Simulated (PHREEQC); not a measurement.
Part of a PHREEQC output (ion-association model, wateq4f.dat) (species under 1e-09 mol/kgw left out):

```
Initial solution 1.

-----------------------------Solution composition------------------------------

	Elements           Molality       Moles

	Br                9.100e-02   9.100e-02
	K                 9.100e-02   9.100e-02
	N(5)              2.600e-03   2.600e-03
	Pb                1.300e-03   1.300e-03

----------------------------Description of solution----------------------------

                                       pH  =   5.736      Charge balance
                                       pe  =   4.000
                        Activity of water  =   0.997
                 Ionic strength (mol/kgw)  =   9.312e-02
                       Mass of water (kg)  =   1.000e+00
                 Total alkalinity (eq/kg)  =   2.604e-14
                       Temperature (°C)  =  25.00
                  Electrical balance (eq)  =   1.754e-12
 Percent error, 100*(Cat-|An|)/(Cat+|An|)  =   0.00
                               Iterations  =   5
                                  Total H  = 1.110124e+02
                                  Total O  = 5.551402e+01

----------------------------Distribution of species----------------------------

                                               Log       Log       Log    mole V
   Species          Molality    Activity  Molality  Activity     Gamma  cm³/mol

   H+              2.218e-06   1.837e-06    -5.654    -5.736    -0.082      0.00
   OH-             7.083e-09   5.432e-09    -8.150    -8.265    -0.115     (0)
   H2O             5.551e+01   9.969e-01     1.744    -0.001     0.000     18.07
Br            9.100e-02
   Br-             9.011e-02   7.076e-02    -1.045    -1.150    -0.105     (0)
   PbBr+           8.492e-04   6.668e-04    -3.071    -3.176    -0.105     (0)
   PbBr2           2.160e-05   2.207e-05    -4.666    -4.656     0.009     (0)
K             9.100e-02
   K+              9.100e-02   7.002e-02    -1.041    -1.155    -0.114     (0)
N(5)          2.600e-03
   NO3-            2.594e-03   1.969e-03    -2.586    -2.706    -0.120     (0)
   PbNO3+          5.937e-06   4.662e-06    -5.226    -5.331    -0.105     (0)
Pb            1.300e-03
   PbBr+           8.492e-04   6.668e-04    -3.071    -3.176    -0.105     (0)
   Pb+2            4.210e-04   1.601e-04    -3.376    -3.796    -0.420     (0)
   PbBr2           2.160e-05   2.207e-05    -4.666    -4.656     0.009     (0)
   PbNO3+          5.937e-06   4.662e-06    -5.226    -5.331    -0.105     (0)
   PbOH+           2.157e-06   1.693e-06    -5.666    -5.771    -0.105     (0)
   Pb2OH+3         5.346e-08   6.068e-09    -7.272    -8.217    -0.945     (0)

------------------------------Saturation indices-------------------------------

  Phase               SI** log IAP   log K(298 K,   1 atm)

  H2(g)           -19.47    -22.62   -3.15  H2
  H2O(g)           -1.51     -0.00    1.51  H2O
  Litharge         -5.05      7.67   12.72  PbO
  Massicot         -5.24      7.67   12.91  PbO
  Minium          -31.20     42.49   73.69  Pb3O4
  O2(g)           -44.25    -47.14   -2.89  O2
  Pb(OH)2          -0.48      7.67    8.15  Pb(OH)2
  Pb2O(OH)2       -10.85     15.35   26.20  PbO:Pb(OH)2
  Pb2O3           -26.22     34.82   61.04  Pb2O3
  PbMetal         -16.07    -11.80    4.27  Pb
  PbO:0.3H2O       -5.31      7.67   12.98  PbO:0.33H2O
  Plattnerite     -22.15     27.15   49.30  PbO2

**For a gas, SI = log10(fugacity). Fugacity = pressure * phi / 1 atm.
  For ideal gases, phi = 1.
```

### Question
What share of the Pb does its main species hold, and what mean charge does dissolved Pb carry?

### Answer
PbBr+ holds 65 % of the Pb; over all its species the charge per Pb is 1.31.

No solid was allowed to form. Rows of some solids may be left out of the saturation table. The pe isn't typed and stays at its default of 4, so the indices of metals, sulfur and redox gases mean little.
